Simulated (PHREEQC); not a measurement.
# Acid rinse or clean: an equilibrium model

Solution (25 °C): 9.6 mmol/kgw HNO3, 7 mmol/kgw ZnSO4 and 6.2 mmol/kgw CuCl2. Closed to the air; pH follows from the charge balance.

Equilibrium calculation in PHREEQC: ion-association model, wateq4f.dat.

### Question
Give the saturation index SI = log(IAP/K) of Goslarite (ZnSO4:7H2O), Chalcanthite (CuSO4:5H2O), before anything precipitates. Which could form?

### Answer
Goslarite -3.36; Chalcanthite -2.72. All of them are undersaturated. (pH 2.15.)

A positive SI says that a solid can form, not how fast.
